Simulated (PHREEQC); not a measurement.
Predominance of Fe at 25 °C: total Fe 4e-05 mol/kgw, in an inert sodium salt; pH is set by adding NaOH or an inert acid, and the ionic strength runs from 0.010 to 0.59 mol/kgw over the map. No CO2 enters from the air. The second axis is log10 of total S(6) in mol/kgw; Fe is present as Fe(3), under 0.21 atm of O2. The run lets Goethite, Jarosite-Na precipitate or redissolve, and no other solid.  Each point names the form that holds most of the Fe.

All values are PHREEQC results (ion-association model, wateq4f.dat), not measurements.

```
log total S(6) | pH from 1 to 13 in steps of 0.75
  -0.9 | ccaaaaaaaaaaaaaaa
  -1.4 | ccaaaaaaaaaaaaaaa
  -1.9 | ccaaaaaaaaaaaaaaa
  -2.4 | baaaaaaaaaaaaaaaa
  -2.9 | baaaaaaaaaaaaaaaa
  -3.4 | baaaaaaaaaaaaaaaa
  -3.9 | baaaaaaaaaaaaaaaa
  -4.4 | baaaaaaaaaaaaaaaa
  -4.9 | baaaaaaaaaaaaaaaa
  -5.4 | baaaaaaaaaaaaaaaa
  -5.9 | baaaaaaaaaaaaaaaa
  -6.4 | baaaaaaaaaaaaaaaa
  -6.9 | baaaaaaaaaaaaaaaa
```

Key: a = Goethite (solid), b = Fe+3, c = FeSO4+.

Phases and species missing from the database can't appear, and slow reactions may keep a real system off this map.
